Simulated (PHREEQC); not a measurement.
PHREEQC input (ion-association model, wateq4f.dat):

```
SOLUTION_MASTER_SPECIES
  Tma  Tma+  0  Tma  74.145  # tetramethylammonium, taken as a free cation
SOLUTION_SPECIES
  Tma+ = Tma+
    -log_k 0
    -gamma 4.0 0
SOLUTION 1
  temp 25
  units mmol/kgw
  pH 7 charge
  Tma 22
  Si 0.022
END
```

Output (species under 1e-08 mol/kgw left out):

```
Initial solution 1.

-----------------------------Solution composition------------------------------

	Elements           Molality       Moles

	Si                2.200e-05   2.200e-05
	Tma               2.200e-02   2.200e-02

----------------------------Description of solution----------------------------

                                       pH  =  12.277      Charge balance
                                       pe  =   4.000
                        Activity of water  =   0.999
                 Ionic strength (mol/kgw)  =   2.200e-02
                       Mass of water (kg)  =   1.000e+00
                 Total alkalinity (eq/kg)  =   2.200e-02
                       Temperature (°C)  =  25.00
                  Electrical balance (eq)  =  -3.469e-17
 Percent error, 100*(Cat-|An|)/(Cat+|An|)  =  -0.00
                               Iterations  =  10
                                  Total H  = 1.110345e+02
                                  Total O  = 5.552828e+01

----------------------------Distribution of species----------------------------

                                               Log       Log       Log    mole V
   Species          Molality    Activity  Molality  Activity     Gamma  cm³/mol

   OH-             2.197e-02   1.894e-02    -1.658    -1.723    -0.065     (0)
   H2O             5.551e+01   9.993e-01     1.744    -0.000     0.000     18.07
Si            2.200e-05
   H3SiO4-         1.839e-05   1.590e-05    -4.735    -4.799    -0.063     (0)
   H2SiO4-2        3.553e-06   2.047e-06    -5.449    -5.689    -0.240     (0)
   H4SiO4          5.666e-08   5.695e-08    -7.247    -7.245     0.002     (0)
Tma           2.200e-02
   Tma+            2.200e-02   1.902e-02    -1.658    -1.721    -0.063     (0)

------------------------------Saturation indices-------------------------------

  Phase               SI** log IAP   log K(298 K,   1 atm)

  Chalcedony       -3.69     -7.24   -3.55  SiO2
  Cristobalite     -3.66     -7.24   -3.59  SiO2
  H2(g)           -32.55    -35.70   -3.15  H2
  H2O(g)           -1.51     -0.00    1.51  H2O
  O2(g)           -18.08    -20.97   -2.89  O2
  Quartz           -3.26     -7.24   -3.98  SiO2
  Silicagel        -4.23     -7.24   -3.02  SiO2
  SiO2(a)          -4.53     -7.24   -2.71  SiO2

**For a gas, SI = log10(fugacity). Fugacity = pressure * phi / 1 atm.
  For ideal gases, phi = 1.
```

Precipitation was switched off in this run. (CH3)4N+ isn't in the database: it is added as a free cation with an ion size of 4 Å. Rows of some solids may be left out of the saturation table. The pe isn't typed and stays at its default of 4, so the indices of metals, sulfur and redox gases mean little.
